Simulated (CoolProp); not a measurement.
CF3OCH3 (HFE-143m) along the isotherm 16.35 °C: fugacity coefficient from the reference equation and from simpler models built on Tc = 104.8 °C, pc = 3.645 MPa, ω = 0.289; each cubic takes its own stable root.

Computed with CoolProp (reference Helmholtz-energy equation of state, Akasaka 2012).

| p (MPa) | phase | reference | Redlich-Kwong | Peng-Robinson |
|---|---|---|---|---|
| 0.607 | liquid | 0.6478 | 0.8812 | 0.6588 |
| 1.21 | liquid | 0.3323 | 0.4831 | 0.3384 |
| 1.82 | liquid | 0.2259 | 0.3304 | 0.2304 |
| 2.43 | liquid | 0.1731 | 0.2545 | 0.1767 |
| 3.04 | liquid | 0.1415 | 0.2092 | 0.1446 |
| 3.64 | liquid | 0.1208 | 0.1796 | 0.1236 |
| 4.25 | liquid | 0.1058 | 0.1581 | 0.1083 |
| 4.86 | liquid | 0.09459 | 0.1421 | 0.09698 |
| 5.47 | liquid | 0.08593 | 0.1298 | 0.08819 |

At some of these states Redlich-Kwong gives the other phase, because its saturation line lies elsewhere.
